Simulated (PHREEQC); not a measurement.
Part of a PHREEQC output (ion-association model, phreeqc.dat) (species under 1e-09 mol/kgw left out):

```
Initial solution 1.

-----------------------------Solution composition------------------------------

	Elements           Molality       Moles

	Al                2.200e-04   2.200e-04
	Ca                6.500e-06   6.500e-06
	Cl                1.013e-03   1.013e-03
	Na                1.200e-05   1.200e-05
	S(6)              3.360e-04   3.360e-04

----------------------------Description of solution----------------------------

                                       pH  =   3.035      Charge balance
                                       pe  =   4.000
    Specific Conductance (µS/cm,  65°C)  = 943
                        Density (g/cm³)  =   0.98060
                               Volume (L)  =   1.01986
                        Activity of water  =   1.000
                 Ionic strength (mol/kgw)  =   2.114e-03
                       Mass of water (kg)  =   1.000e+00
                 Total alkalinity (eq/kg)  =  -1.000e-03
                       Temperature (°C)  =  65.00
                  Electrical balance (eq)  =  -1.464e-18
 Percent error, 100*(Cat-|An|)/(Cat+|An|)  =  -0.00
                               Iterations  =  13
                                  Total H  = 1.110135e+02
                                  Total O  = 5.550758e+01

----------------------------Distribution of species----------------------------

                                               Log       Log       Log    mole V
   Species          Molality    Activity  Molality  Activity     Gamma  cm³/mol

   H+              9.707e-04   9.222e-04    -3.013    -3.035    -0.022      0.00
   H2O             5.551e+01   1.000e+00     1.744    -0.000     0.000     18.37
Al            2.200e-04
   Al+3            1.307e-04   8.234e-05    -3.884    -4.084    -0.201    -45.29
   AlSO4+          7.527e-05   7.127e-05    -4.123    -4.147    -0.024     (0)
   AlOH+2          1.217e-05   9.808e-06    -4.915    -5.008    -0.094    -29.45
   Al(OH)2+        1.393e-06   1.320e-06    -5.856    -5.879    -0.023     (0)
   Al(SO4)2-       4.858e-07   4.599e-07    -6.314    -6.337    -0.024     (0)
   AlHSO4+2        1.239e-08   9.941e-09    -7.907    -8.003    -0.096     (0)
   Al(OH)3         1.979e-09   1.980e-09    -8.704    -8.703     0.000     (0)
Ca            6.500e-06
   Ca+2            6.294e-06   5.070e-06    -5.201    -5.295    -0.094    -18.42
   CaSO4           2.034e-07   2.035e-07    -6.692    -6.691     0.000      8.45
   CaHSO4+         2.696e-09   2.552e-09    -8.569    -8.593    -0.024     (0)
Cl            1.013e-03
   Cl-             1.013e-03   9.586e-04    -2.994    -3.018    -0.024     17.94
Na            1.200e-05
   Na+             1.199e-05   1.135e-05    -4.921    -4.945    -0.024     -0.16
   NaSO4-          1.301e-08   1.233e-08    -7.886    -7.909    -0.023     11.01
S(6)          3.360e-04
   SO4-2           2.153e-04   1.733e-04    -3.667    -3.761    -0.094     15.92
   AlSO4+          7.527e-05   7.127e-05    -4.123    -4.147    -0.024     (0)
   HSO4-           4.423e-05   4.186e-05    -4.354    -4.378    -0.024     41.41
   Al(SO4)2-       4.858e-07   4.599e-07    -6.314    -6.337    -0.024     (0)
   CaSO4           2.034e-07   2.035e-07    -6.692    -6.691     0.000      8.45
   NaSO4-          1.301e-08   1.233e-08    -7.886    -7.909    -0.023     11.01
   AlHSO4+2        1.239e-08   9.941e-09    -7.907    -8.003    -0.096     (0)
   CaHSO4+         2.696e-09   2.552e-09    -8.569    -8.593    -0.024     (0)

------------------------------Saturation indices-------------------------------

  Phase               SI** log IAP   log K(338 K,   1 atm)

  Al(OH)3(a)       -3.48      5.02    8.50  Al(OH)3
  Gibbsite         -1.11      5.02    6.13  Al(OH)3
  Gypsum           -4.38     -9.06   -4.67  CaSO4:2H2O
  H2(g)           -14.23    -17.37   -3.14  H2
  H2O(g)           -0.61     -0.00    0.61  H2O
  Halite           -9.56     -7.96    1.60  NaCl
  O2(g)           -43.17    -46.25   -3.08  O2

**For a gas, SI = log10(fugacity). Fugacity = pressure * phi / 1 atm.
  For ideal gases, phi = 1.
```

Problem. What share of the Ca does its main species hold, and what mean charge does dissolved Ca carry?

Solution. Ca+2 holds 97 % of the Ca; over all its species the charge per Ca is 1.94.

No solid was allowed to form. Species that the database lacks are ignored. Constants without temperature data keep their 25 °C values here. Rows of some solids may be left out of the saturation table. The pe isn't typed and stays at its default of 4, so the indices of metals, sulfur and redox gases mean little. The printed conductance leaves out ions that have no diffusion coefficient in the database. Solids whose constants lack an enthalpy keep their 25 °C log K in the table.
